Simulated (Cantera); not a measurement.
Equilibrium for silicon oxide and oxynitride deposition: Si2H6 + O2 + H2

Input: 1 mol Si2H6, 0.5 mol O2, 2.7 mol H2.

These are equilibrium values from Cantera (NASA tables, ideal gas, pure condensed phases), not measurements of a reactor. Candidate condensed phases: H2O, Si, SiO2; 18 gas species. The feed counts by its element totals alone. Mutual solubility and eutectic melting of coexisting phases are not modelled. The tables hold silica as quartz up to 1696 K and as liquid above; real silica turns to tridymite and cristobalite and melts near 1996 K. Rates play no part.

Q: Map the stable condensed phases over T = 975, 1025, 1075, 1125, 1175, 1225, 1275, 1325, 1375, 1425 K and P in Pa = 5, 17, 59, 210, 710, 2400, 8400, 29000, 100000.

A: 
```
T in K \ P in Pa
              5     17     59    210    710   2400   8400  29000 100000
   1425       A      A      A      B      B      B      B      B      B
   1375       A      A      B      B      B      B      B      B      B
   1325       A      B      B      B      B      B      B      B      B
   1275       B      B      B      B      B      B      B      B      B
   1225       B      B      B      B      B      B      B      B      B
   1175       B      B      B      B      B      B      B      B      B
   1125       B      B      B      B      B      B      B      B      B
   1075       B      B      B      B      B      B      B      B      B
   1025       B      B      B      B      B      B      B      B      B
    975       B      B      B      B      B      B      B      B      B
```
A: Si; B: Si + SiO2.
